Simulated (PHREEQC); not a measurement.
0.11 g of hydrous ferric oxide (600 m²/g; 0.2 weak and 0.005 strong sites per Fe, Dzombak-Morel constants, diffuse double layer) in 1 kg of water with 0.05 mol/kgw of an inert sodium salt, at 25 °C; the pH is set by adding NaOH or the inert anion's acid. Oxygen alone is held at its pressure in air (log pO2 = -0.68). The system is closed to CO2. Nothing may precipitate in this run.

Base run: PHREEQC, ion-association model, wateq4f.dat. Each further column changes one thing. The table gives surface charge σ (C/m²).

| pH | base | background salt from 0.05 to 0.005 mol/kgw | oxide from 0.11 to 0.55 g/kgw | 0.00012 mol/kgw NaAsO2 added |
|---|---|---|---|---|
| 4 | 0.294 | 0.183 | 0.294 | 0.203 |
| 4.5 | 0.238 | 0.131 | 0.239 | 0.169 |
| 5 | 0.181 | 0.090 | 0.181 | 0.134 |
| 5.5 | 0.130 | 0.060 | 0.130 | 0.100 |
| 6 | 0.089 | 0.038 | 0.089 | 0.071 |
| 6.5 | 0.058 | 0.023 | 0.058 | 0.048 |
| 7 | 0.034 | 0.013 | 0.034 | 0.030 |
| 7.5 | 0.017 | 0.006 | 0.017 | 0.015 |
| 8 | 0.003 | 0.001 | 0.003 | 0.003 |
| 8.5 | -0.010 | -0.004 | -0.010 | -0.009 |
| 9 | -0.026 | -0.009 | -0.026 | -0.023 |
| 9.5 | -0.046 | -0.018 | -0.046 | -0.040 |
| 10 | -0.074 | -0.030 | -0.074 | -0.064 |
